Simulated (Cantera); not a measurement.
Source: NASA polynomial tables (part measured, part estimated), evaluated in Cantera. Values are per mole of reaction as written; species without (g) are pure solids or liquids, kept so even where they would boil at 1 bar. NbO: taken at fixed stoichiometry.

2 NO(g) + NbO ⇌ NbO2(g) + N2O(g)

```tsv
T (K)	ΔH° (kJ)	ΔS° (J/K)	ΔG° (kJ)	log10 K	condensed phases
1375	[?]	[?]	[?]	[?]	NbO(s)
1525	106.3	7.8	94.5	-3.24	NbO(s)
1675	[?]	[?]	[?]	[?]	NbO(s)
1825	[?]	[?]	[?]	[?]	NbO(s)
1975	100.3	4.4	91.7	-2.43	NbO(s)
2125	98.0	3.2	91.1	-2.24	NbO(s)
2275	10.1	-36.5	93.3	-2.14	NbO(l)
2425	7.6	-37.6	98.8	-2.13	NbO(l)
2575	5.0	-38.6	104.5	-2.12	NbO(l)
```

Q: What belongs in the gaps?

A: 
- 1375, ΔH° (kJ): 108.0
- 1375, ΔS° (J/K): 9.0
- 1375, ΔG° (kJ): 95.7
- 1375, log10 K: -3.64
- 1675, ΔH° (kJ): 104.5
- 1675, ΔS° (J/K): 6.7
- 1675, ΔG° (kJ): 93.4
- 1675, log10 K: -2.91
- 1825, ΔH° (kJ): 102.5
- 1825, ΔS° (J/K): 5.5
- 1825, ΔG° (kJ): 92.5
- 1825, log10 K: -2.65
